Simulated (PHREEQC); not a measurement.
Part of a PHREEQC output (ion-association model, wateq4f.dat) (species under 1e-09 mol/kgw left out):

```
Initial solution 1.

-----------------------------Solution composition------------------------------

	Elements           Molality       Moles

	F                 1.080e-02   1.080e-02
	N(-3)             4.700e-03   4.700e-03
	Si                7.000e-07   7.000e-07

----------------------------Description of solution----------------------------

                                       pH  =   3.131      Charge balance
                                       pe  =   4.000
                        Activity of water  =   1.000
                 Ionic strength (mol/kgw)  =   5.494e-03
                       Mass of water (kg)  =   1.000e+00
                 Total alkalinity (eq/kg)  =  -6.100e-03
                       Temperature (°C)  =  20.00
                  Electrical balance (eq)  =  -7.079e-16
 Percent error, 100*(Cat-|An|)/(Cat+|An|)  =  -0.00
                               Iterations  =  20
                                  Total H  = 1.110373e+02
                                  Total O  = 5.550622e+01

----------------------------Distribution of species----------------------------

                                               Log       Log       Log    mole V
   Species          Molality    Activity  Molality  Activity     Gamma  cm³/mol

   H+              7.936e-04   7.394e-04    -3.100    -3.131    -0.031      0.00
   H2O             5.551e+01   9.997e-01     1.744    -0.000     0.000     18.05
F             1.080e-02
   F-              5.392e-03   4.980e-03    -2.268    -2.303    -0.035     (0)
   HF              5.045e-03   5.051e-03    -2.297    -2.297     0.001     (0)
   HF2-            1.002e-04   9.255e-05    -3.999    -4.034    -0.035     (0)
   H2F2            7.935e-05   7.945e-05    -4.100    -4.100     0.001     (0)
   SiF6-2          7.000e-07   5.145e-07    -6.155    -6.289    -0.134     (0)
N(-3)         4.700e-03
   NH4+            4.700e-03   4.345e-03    -2.328    -2.362    -0.034     (0)
   NH3             2.338e-09   2.338e-09    -8.631    -8.631     0.000     (0)
Si            7.000e-07
   SiF6-2          7.000e-07   5.145e-07    -6.155    -6.289    -0.134     (0)

------------------------------Saturation indices-------------------------------

  Phase               SI** log IAP   log K(293 K,   1 atm)

  Chalcedony       -6.72    -10.33   -3.61  SiO2
  Cristobalite     -6.68    -10.33   -3.66  SiO2
  H2(g)           -14.26    -17.39   -3.13  H2
  H2O(g)           -1.64     -0.00    1.64  H2O
  NH3(g)          -10.50     -8.63    1.87  NH3
  O2(g)           -56.39    -59.24   -2.85  O2
  Quartz           -6.28    -10.33   -4.06  SiO2
  Silicagel        -7.26    -10.33   -3.07  SiO2
  SiO2(a)          -7.58    -10.33   -2.75  SiO2

**For a gas, SI = log10(fugacity). Fugacity = pressure * phi / 1 atm.
  For ideal gases, phi = 1.
```

Question: What share of the F does its main species hold, and what mean charge does dissolved F carry?

Answer: F- holds 50 % of the F; over all its species the charge per F is -0.51.

Precipitation was switched off in this run. SiF6-2 is the database's only silicon fluoride. Rows of some solids may be left out of the saturation table. The pe isn't typed and stays at its default of 4, so the indices of metals, sulfur and redox gases mean little.
